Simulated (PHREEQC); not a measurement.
0.82 g of hydrous ferric oxide (600 m²/g; 0.2 weak and 0.005 strong sites per Fe, Dzombak-Morel constants, diffuse double layer) in 1 kg of water with 0.3 mol/kgw of an inert sodium salt and 1.4 mmol/kgw NaAsO2 and 0.079 mmol/kgw CaCl2, at 25 °C; the pH is set by adding NaOH or the inert anion's acid. The system is closed to oxygen. CO2 from the air is kept out. No solid was allowed to form.

Base run: PHREEQC, ion-association model, wateq4f.dat. Each further column changes one thing. The table gives As sorbed (%).

```tsv
pH	base	no electrostatic term (-no_edl)	background salt from 0.3 to 0.03 mol/kgw	oxide from 0.82 to 4.1 g/kgw
4	75.1	18.4	90.0	99.0
5	91.3	59.1	96.7	99.8
6	97.3	89.0	98.4	99.9
7	98.7	97.8	98.8	99.9
8	98.9	98.9	98.8	99.9
9	97.5	96.8	97.7	99.9
10	83.6	64.1	88.4	99.1
11	40.3	4.7	55.8	86.1
12	3.1	3.1	10.2	15.7
```
